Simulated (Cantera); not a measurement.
Input: 1 mol acetone, 5.5 mol CO₂, 8.7 mol H₂, equilibrated at 36.0 Pa.

These are equilibrium values from Cantera (NASA tables, ideal gas, pure condensed phases), not measurements of a reactor. Candidate condensed phases: C, C₆H₆, C₇H₈, C₈H₁₈, H₂O; 110 gas species. The feed counts by its element totals alone. Rates play no part. All values below are at 2575 K.

Base state: H 0.537, CO 0.267, H₂ 0.0867, O 0.0692, OH 0.0172, H₂O 0.0123, CO₂ 0.00592, O₂ 0.00400 (mole fractions); condensed: gas only.

Question: What changes in the equilibrium state with this change: H₂ from 8.7 to 24 mol?

Answer: 
```tsv
species	before	after
H	0.537	0.660
CO	0.267	0.148
H₂	0.0867	0.131
O	0.0692	0.0367
OH	0.0172	0.0112
H₂O	0.0123	0.00985
O₂	0.00400	0.00113
CO₂	0.00592	0.00174
```

Question: What changes in the equilibrium state with this change: H₂ from 8.7 to 1.2 mol?

Answer: 
```tsv
species	before	after
CO	0.267	0.442
H	0.537	0.345
O	0.0692	0.120
H₂	0.0867	0.0358
O₂	0.00400	0.0120
CO₂	0.00592	0.0170
H₂O	0.0123	0.00880
OH	0.0172	0.0191
```

Question: What changes in the equilibrium state with this change: H₂ from 8.7 to 55 mol?

Answer: 
| species | before | after |
|---|---|---|
| H | 0.537 | 0.730 |
| H₂ | 0.0867 | 0.160 |
| CO | 0.267 | 0.0779 |
| O | 0.0692 | 0.0187 |
| OH | 0.0172 | 0.00632 |
| H₂O | 0.0123 | 0.00614 |
| O₂ | 0.00400 | 0.000293 |
| CO₂ | 0.00592 | 0.000467 |
